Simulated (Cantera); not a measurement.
Cantera run:

```python
import numpy as np
import cantera as ct

gas_names = """
    Br Br2 H HBr H2 Si SiBr SiBr2 SiBr3 SiBr4 SiH SiHBr3 SiH2 SiH2Br2 SiH3 SiH3Br SiH4 Si2 Si3
""".split()
cond_names = """
    Br2(cr) Br2(L) Si(cr) Si(L)
""".split()


# ... load() reads the species with a 1 bar reference pressure and builds the phases ...
atoms = {
    'Si': {'Si': 1},
    'HBr': {'H': 1, 'Br': 1},
    'H2': {'H': 2},
}
top_T = {}  # K; cautious upper limits of use, not melting points


# ... equilibrate(T, P, feed) seeds the gas with the atoms and calls Mixture.equilibrate('TP', solver="vcs", rtol=1e-11, max_steps=5000) ...
results = []
feed = {'Si': 1, 'HBr': 1.2, 'H2': 0.28}  # mol
T = 1625  # K
for P in [1, 6.8, 46, 320, 2200, 15000, 100000]:
    mix = equilibrate(T, P, feed)
    results.append((T, P, feed, dict(zip(mix.species_names, mix.species_moles))))
    x = sorted(zip(gas.X, gas.species_names), reverse=True)
    print(f"T = {T:g} K  P = {P:g} Pa  gas = {mix.phase_moles(0):.4g} mol")
    print("   x: " + "  ".join(f"{s} {v:.3e}" for v, s in x if v > 0.001))
    print("   condensed (mol): " + ("  ".join(f"{mix.phase(i).name} {mix.phase_moles(i):.4g}"
          for i in range(1, mix.n_phases) if mix.phase_moles(i) > 1e-12) or "none"))
```

Result:

```
T = 1625 K  P = 1 Pa  gas = 1.798 mol
   x: H2 4.162e-01  Br 2.963e-01  HBr 1.320e-01  SiBr2 1.142e-01  Si 1.629e-02  H 1.439e-02  SiBr 1.055e-02
   condensed (mol): Si(cr) 0.7459
T = 1625 K  P = 6.8 Pa  gas = 1.615 mol
   x: H2 4.508e-01  SiBr2 2.019e-01  HBr 1.826e-01  Br 1.510e-01  H 5.745e-03  SiBr 5.379e-03  Si 2.396e-03
   condensed (mol): Si(cr) 0.6612
T = 1625 K  P = 46 Pa  gas = 1.533 mol
   x: H2 4.686e-01  SiBr2 2.527e-01  HBr 2.083e-01  Br 6.497e-02  SiBr 2.314e-03  H 2.252e-03
   condensed (mol): Si(cr) 0.6076
T = 1625 K  P = 320 Pa  gas = 1.499 mol
   x: H2 4.769e-01  SiBr2 2.749e-01  HBr 2.191e-01  Br 2.569e-02  SiBr3 1.405e-03
   condensed (mol): Si(cr) 0.584
T = 1625 K  P = 2200 Pa  gas = 1.484 mol
   x: H2 4.815e-01  SiBr2 2.807e-01  HBr 2.225e-01  Br 9.901e-03  SiBr3 3.801e-03
   condensed (mol): Si(cr) 0.5761
T = 1625 K  P = 15000 Pa  gas = 1.468 mol
   x: H2 4.884e-01  SiBr2 2.722e-01  HBr 2.207e-01  SiBr3 9.480e-03  SiBr4 4.204e-03  Br 3.734e-03
   condensed (mol): Si(cr) 0.5785
T = 1625 K  P = 100000 Pa  gas = 1.429 mol
   x: H2 5.080e-01  SiBr2 2.351e-01  HBr 2.092e-01  SiBr4 2.091e-02  SiBr3 1.965e-02  SiHBr3 5.017e-03  Br 1.344e-03
   condensed (mol): Si(cr) 0.5979
```

Equilibrium computed with Cantera from the NASA thermochemical tables; the gas is ideal and each condensed phase is pure. The tables' values for SiBr3, SiBr are old estimates; treat these amounts as uncertain.
